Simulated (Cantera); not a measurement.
Charge: 1 mol SiH4, a varied amount of CO2, 87 mol N2, equilibrated at 0.100 bar.

Equilibrium computed with Cantera from the NASA thermochemical tables; the gas is ideal and each condensed phase is pure. Candidate condensed phases: C, C6H6, C7H8, C8H18, H2O, Si, SiC, SiO2, Si2N2O, Si3N4; 151 gas species. N2 is the only nitrogen source here; it is nearly inert below about 1500 K, so the nitride shown seldom forms there in practice. Mutual solubility and eutectic melting of coexisting phases are not modelled. The tables hold silica as quartz up to 1696 K and as liquid above; real silica turns to tridymite and cristobalite and melts near 1996 K. The numbers say what is thermodynamically allowed, not how fast it happens.

Stable condensed phases, one row left out:

```
T in K \ n(CO2) in mol
         0.23 0.37 0.61 0.99  1.6  2.6  4.2  6.9   11   18   30
   1723     A    B    C    D    E    E    E    E    E    E    E
   1673     A    B    C    D    D    E    E    E    E    E    E
   1573     A    B    D    D    D    E    E    E    E    E    E
   1523     A    F    D    D    D    E    E    E    E    E    E
   1473     G    F    D    D    D    E    E    E    E    E    E
   1423     G    F    D    D    D    E    E    E    E    E    E
   1373     G    F    D    D    D    E    E    E    E    E    E
   1323     G    F    D    D    D    E    E    E    E    E    E
   1273     G    F    D    D    D    E    E    E    E    E    E
```

A: SiC + Si2N2O + Si3N4; B: SiC + Si2N2O; C: Si2N2O; D: SiO2 + Si2N2O; E: SiO2; F: C + Si2N2O; G: C + Si2N2O + Si3N4.

Q: Give the row for 1623 K.

A: 0.23: SiC + Si2N2O + Si3N4; 0.37: SiC + Si2N2O; 0.61: SiO2 + Si2N2O; 0.99: SiO2 + Si2N2O; 1.6: SiO2 + Si2N2O; 2.6: SiO2; 4.2: SiO2; 6.9: SiO2; 11: SiO2; 18: SiO2; 30: SiO2.
